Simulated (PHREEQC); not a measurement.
PHREEQC input (ion-association model, phreeqc.dat):

```
SOLUTION 1
  temp 34
  units mol/kgw
  pH 7 charge
  C(4) 0.046
  Na 0.07
  Cl 0.058
  K 0.058
END
```

Output:

```
Initial solution 1.

-----------------------------Solution composition------------------------------

	Elements           Molality       Moles

	C(4)              4.600e-02   4.600e-02
	Cl                5.800e-02   5.800e-02
	K                 5.800e-02   5.800e-02
	Na                7.000e-02   7.000e-02

----------------------------Description of solution----------------------------

                                       pH  =   9.748      Charge balance
                                       pe  =   4.000
    Specific Conductance (µS/cm,  34°C)  = 14441
                        Density (g/cm³)  =   1.00094
                               Volume (L)  =   1.00777
                        Activity of water  =   0.996
                 Ionic strength (mol/kgw)  =   1.333e-01
                       Mass of water (kg)  =   1.000e+00
                 Total alkalinity (eq/kg)  =   7.000e-02
                       Total CO2 (mol/kg)  =   4.600e-02
                       Temperature (°C)  =  34.00
                  Electrical balance (eq)  =   1.704e-15
 Percent error, 100*(Cat-|An|)/(Cat+|An|)  =   0.00
                               Iterations  =   7
                                  Total H  = 1.110347e+02
                                  Total O  = 5.564436e+01

----------------------------Distribution of species----------------------------

                                               Log       Log       Log    mole V
   Species          Molality    Activity  Molality  Activity     Gamma  cm³/mol

   OH-             1.479e-04   1.088e-04    -3.830    -3.963    -0.133     -3.37
   H+              2.201e-10   1.786e-10    -9.657    -9.748    -0.091      0.00
   H2O             5.551e+01   9.962e-01     1.744    -0.002     0.000     18.12
C(4)          4.600e-02
   HCO3-           2.173e-02   1.669e-02    -1.663    -1.778    -0.115     25.84
   CO3-2           1.480e-02   5.148e-03    -1.830    -2.288    -0.459     -3.51
   NaCO3-          9.058e-03   6.905e-03    -2.043    -2.161    -0.118      0.59
   NaHCO3          4.016e-04   4.141e-04    -3.396    -3.383     0.013      1.80
   CO2             5.970e-06   6.156e-06    -5.224    -5.211     0.013     34.87
   (CO2)2          8.945e-13   9.224e-13   -12.048   -12.035     0.013     69.74
Cl            5.800e-02
   Cl-             5.800e-02   4.306e-02    -1.237    -1.366    -0.129     18.58
H(0)          4.014e-31
   H2              2.007e-31   2.070e-31   -30.697   -30.684     0.013     28.60
K             5.800e-02
   K+              5.800e-02   4.289e-02    -1.237    -1.368    -0.131      9.54
Na            7.000e-02
   Na+             6.054e-02   4.636e-02    -1.218    -1.334    -0.116     -0.63
   NaCO3-          9.058e-03   6.905e-03    -2.043    -2.161    -0.118      0.59
   NaHCO3          4.016e-04   4.141e-04    -3.396    -3.383     0.013      1.80
   NaOH            4.892e-16   5.045e-16   -15.310   -15.297     0.013     (0)
O(0)          1.236e-28
   O2              6.179e-29   6.372e-29   -28.209   -28.196     0.013     31.04

------------------------------Saturation indices-------------------------------

  Phase               SI** log IAP   log K(307 K,   1 atm)

  CO2(g)           -3.64     -5.21   -1.57  CO2
  H2(g)           -27.56    -30.68   -3.12  H2
  H2O(g)           -1.28     -0.00    1.28  H2O
  Halite           -4.28     -2.70    1.58  NaCl
  O2(g)           -25.24    -28.20   -2.95  O2
  Sylvite          -3.68     -2.73    0.94  KCl

**For a gas, SI = log10(fugacity). Fugacity = pressure * phi / 1 atm.
  For ideal gases, phi = 1.
```

No solid was allowed to form. Rows of some solids may be left out of the saturation table. The pe isn't typed and stays at its default of 4, so the indices of metals, sulfur and redox gases mean little. Solids whose constants lack an enthalpy keep their 25 °C log K in the table.
